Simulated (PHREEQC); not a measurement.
PHREEQC input (ion-association model, phreeqc.dat):

```
SOLUTION 1
  temp 25
  units mmol/kgw
  pH 2.1
  pe 12.1
  Na 1.64
  K 5.18
  Ca 12.6
  Mg 1.51
  Cl 1.02
  S(6) 25.4
  Cu(2) 0.283
  Al 0.0136
  Si 0.00682
END
```

Output (species under 1e-12 mol/kgw left out):

```
Initial solution 1.

-----------------------------Solution composition------------------------------

	Elements           Molality       Moles

	Al                1.360e-05   1.360e-05
	Ca                1.260e-02   1.260e-02
	Cl                1.020e-03   1.020e-03
	Cu(2)             2.830e-04   2.830e-04
	K                 5.180e-03   5.180e-03
	Mg                1.510e-03   1.510e-03
	Na                1.640e-03   1.640e-03
	S(6)              2.540e-02   2.540e-02
	Si                6.820e-06   6.820e-06

----------------------------Description of solution----------------------------

                                       pH  =   2.100
                                       pe  =  12.100
    Specific Conductance (µS/cm,  25°C)  = 6047
                        Density (g/cm³)  =   0.99993
                               Volume (L)  =   1.00336
                        Activity of water  =   0.999
                 Ionic strength (mol/kgw)  =   5.865e-02
                       Mass of water (kg)  =   1.000e+00
                 Total alkalinity (eq/kg)  =  -1.557e-02
                       Temperature (°C)  =  25.00
                  Electrical balance (eq)  =  -6.058e-04
 Percent error, 100*(Cat-|An|)/(Cat+|An|)  =  -0.86
                               Iterations  =   8
                                  Total H  = 1.110280e+02
                                  Total O  = 5.560784e+01

----------------------------Distribution of species----------------------------

                                               Log       Log       Log    mole V
   Species          Molality    Activity  Molality  Activity     Gamma  cm³/mol

   H+              9.375e-03   7.943e-03    -2.028    -2.100    -0.072      0.00
   OH-             1.590e-12   1.273e-12   -11.799   -11.895    -0.097     -3.85
   H2O             5.551e+01   9.991e-01     1.744    -0.000     0.000     18.07
Al            1.360e-05
   AlSO4+          9.845e-06   7.985e-06    -5.007    -5.098    -0.091     (0)
   Al(SO4)2-       1.940e-06   1.573e-06    -5.712    -5.803    -0.091     (0)
   Al+3            1.801e-06   4.053e-07    -5.744    -6.392    -0.648    -41.31
   AlHSO4+2        1.294e-08   5.624e-09    -7.888    -8.250    -0.362     (0)
   AlOH+2          1.122e-09   5.063e-10    -8.950    -9.296    -0.346    -27.23
Ca            1.260e-02
   Ca+2            8.248e-03   3.737e-03    -2.084    -2.427    -0.344    -17.58
   CaSO4           4.085e-03   4.141e-03    -2.389    -2.383     0.006      7.50
   CaHSO4+         2.663e-04   2.162e-04    -3.575    -3.665    -0.090     (0)
Cl            1.020e-03
   Cl-             1.020e-03   8.197e-04    -2.991    -3.086    -0.095     18.27
   CuCl+           2.267e-07   1.827e-07    -6.645    -6.738    -0.094      0.85
   CuCl2           7.934e-11   8.042e-11   -10.100   -10.095     0.006     31.02
Cu(2)         2.830e-04
   Cu+2            1.789e-04   8.280e-05    -3.748    -4.082    -0.334    -26.08
   CuSO4           1.039e-04   1.053e-04    -3.983    -3.977     0.006     13.09
   CuCl+           2.267e-07   1.827e-07    -6.645    -6.738    -0.094      0.85
   CuOH+           1.292e-10   1.042e-10    -9.889    -9.982    -0.094     (0)
   CuCl2           7.934e-11   8.042e-11   -10.100   -10.095     0.006     31.02
K             5.180e-03
   K+              4.967e-03   3.984e-03    -2.304    -2.400    -0.096      9.18
   KSO4-           2.128e-04   1.744e-04    -3.672    -3.758    -0.086     34.30
Mg            1.510e-03
   Mg+2            9.037e-04   4.208e-04    -3.044    -3.376    -0.332    -21.28
   MgSO4           6.063e-04   6.146e-04    -3.217    -3.211     0.006      5.84
Na            1.640e-03
   Na+             1.591e-03   1.298e-03    -2.798    -2.887    -0.088     -1.19
   NaSO4-          4.943e-05   4.052e-05    -4.306    -4.392    -0.086     15.62
S(6)          2.540e-02
   SO4-2           1.414e-02   6.230e-03    -1.850    -2.205    -0.356     15.31
   HSO4-           5.926e-03   4.812e-03    -2.227    -2.318    -0.090     40.47
   CaSO4           4.085e-03   4.141e-03    -2.389    -2.383     0.006      7.50
   MgSO4           6.063e-04   6.146e-04    -3.217    -3.211     0.006      5.84
   CaHSO4+         2.663e-04   2.162e-04    -3.575    -3.665    -0.090     (0)
   KSO4-           2.128e-04   1.744e-04    -3.672    -3.758    -0.086     34.30
   CuSO4           1.039e-04   1.053e-04    -3.983    -3.977     0.006     13.09
   NaSO4-          4.943e-05   4.052e-05    -4.306    -4.392    -0.086     15.62
   AlSO4+          9.845e-06   7.985e-06    -5.007    -5.098    -0.091     (0)
   Al(SO4)2-       1.940e-06   1.573e-06    -5.712    -5.803    -0.091     (0)
   AlHSO4+2        1.294e-08   5.624e-09    -7.888    -8.250    -0.362     (0)
Si            6.820e-06
   H4SiO4          6.820e-06   6.913e-06    -5.166    -5.160     0.006     52.08

------------------------------Saturation indices-------------------------------

  Phase               SI** log IAP   log K(298 K,   1 atm)

  Al(OH)3(a)      -10.89     -0.09   10.80  Al(OH)3
  Alunite         -11.99    -13.39   -1.40  KAl3(SO4)2(OH)6
  Anorthite       -34.35    -54.06  -19.71  CaAl2Si2O8
  Ca-Montmorillonite -26.64    -71.67  -45.03  Ca0.165Al2.33Si3.67O10(OH)2
  Chalcedony       -1.61     -5.16   -3.55  SiO2
  Chlorite(14A)   -79.93    -11.55   68.38  Mg5Al2Si3O10(OH)8
  Chrysotile      -40.05     -7.85   32.20  Mg3Si2O5(OH)4
  Gibbsite         -8.20     -0.09    8.11  Al(OH)3
  Gypsum           -0.05     -4.63   -4.58  CaSO4:2H2O
  H2(g)           -28.45    -31.55   -3.10  H2
  H2O(g)           -1.50     -0.00    1.50  H2O
  Halite           -7.54     -5.97    1.57  NaCl
  Illite          -30.11    -70.38  -40.27  K0.6Mg0.25Al2.3Si3.5O10(OH)2
  K-mica          -28.76    -16.06   12.70  KAl3Si3O10(OH)2
  Kaolinite       -17.94    -10.51    7.43  Al2Si2O5(OH)4
  O2(g)           -26.39    -29.28   -2.89  O2
  Quartz           -1.18     -5.16   -3.98  SiO2
  Sepiolite       -29.59    -13.83   15.76  Mg2Si3O7.5OH:3H2O
  Sepiolite(d)    -32.49    -13.83   18.66  Mg2Si3O7.5OH:3H2O
  SiO2(a)          -2.45     -5.16   -2.71  SiO2
  Sylvite          -6.39     -5.49    0.90  KCl
  Talc            -39.57    -18.17   21.40  Mg3Si4O10(OH)2

**For a gas, SI = log10(fugacity). Fugacity = pressure * phi / 1 atm.
  For ideal gases, phi = 1.
```

No solid was allowed to form. Rows of some solids may be left out of the saturation table.
